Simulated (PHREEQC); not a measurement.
Part of a PHREEQC output (ion-association model, phreeqc.dat) (species under 1e-09 mol/kgw left out):

```
Initial solution 1.

-----------------------------Solution composition------------------------------

	Elements           Molality       Moles

	Na                3.100e-05   3.100e-05
	S(6)              1.509e-02   1.509e-02
	Zn                1.500e-02   1.500e-02

----------------------------Description of solution----------------------------

                                       pH  =   4.054      Charge balance
                                       pe  =   4.000
    Specific Conductance (µS/cm,  25°C)  = 1987
                        Density (g/cm³)  =   0.99946
                               Volume (L)  =   1.00297
                        Activity of water  =   1.000
                 Ionic strength (mol/kgw)  =   3.839e-02
                       Mass of water (kg)  =   1.000e+00
                 Total alkalinity (eq/kg)  =  -1.490e-04
                       Temperature (°C)  =  25.00
                  Electrical balance (eq)  =   2.144e-12
 Percent error, 100*(Cat-|An|)/(Cat+|An|)  =   0.00
                               Iterations  =   8
                                  Total H  = 1.110126e+02
                                  Total O  = 5.556658e+01

----------------------------Distribution of species----------------------------

                                               Log       Log       Log    mole V
   Species          Molality    Activity  Molality  Activity     Gamma  cm³/mol

   H+              1.021e-04   8.828e-05    -3.991    -4.054    -0.063      0.00
   H2O             5.551e+01   9.996e-01     1.744    -0.000     0.000     18.07
Na            3.100e-05
   Na+             3.031e-05   2.544e-05    -4.518    -4.594    -0.076     -1.25
   NaSO4-          6.917e-07   5.831e-07    -6.160    -6.234    -0.074     15.19
S(6)          1.509e-02
   SO4-2           9.207e-03   4.573e-03    -2.036    -2.340    -0.304     15.13
   ZnSO4           5.059e-03   5.104e-03    -2.296    -2.292     0.004     21.71
   Zn(SO4)2-2      3.880e-04   1.897e-04    -3.411    -3.722    -0.311    -12.24
   HSO4-           4.694e-05   3.925e-05    -4.328    -4.406    -0.078     40.43
   NaSO4-          6.917e-07   5.831e-07    -6.160    -6.234    -0.074     15.19
Zn            1.500e-02
   Zn+2            9.553e-03   4.761e-03    -2.020    -2.322    -0.302    -24.91
   ZnSO4           5.059e-03   5.104e-03    -2.296    -2.292     0.004     21.71
   Zn(SO4)2-2      3.880e-04   1.897e-04    -3.411    -3.722    -0.311    -12.24
   ZnOH+           7.069e-08   5.911e-08    -7.151    -7.228    -0.078     (0)

------------------------------Saturation indices-------------------------------

  Phase               SI** log IAP   log K(298 K,   1 atm)

  H2(g)           -16.16    -19.26   -3.10  H2
  H2O(g)           -1.50     -0.00    1.50  H2O
  O2(g)           -50.97    -53.86   -2.89  O2
  Zn(OH)2(e)       -5.71      5.79   11.50  Zn(OH)2

**For a gas, SI = log10(fugacity). Fugacity = pressure * phi / 1 atm.
  For ideal gases, phi = 1.
```

Question: What share of the Zn does its main species hold, and what mean charge does dissolved Zn carry?

Answer: Zn+2 holds 64 % of the Zn; over all its species the charge per Zn is 1.22.

This is a speciation only: nothing precipitates in the calculation. Species that the database lacks are ignored. Rows of some solids may be left out of the saturation table. The pe isn't typed and stays at its default of 4, so the indices of metals, sulfur and redox gases mean little. The printed conductance leaves out ions that have no diffusion coefficient in the database.
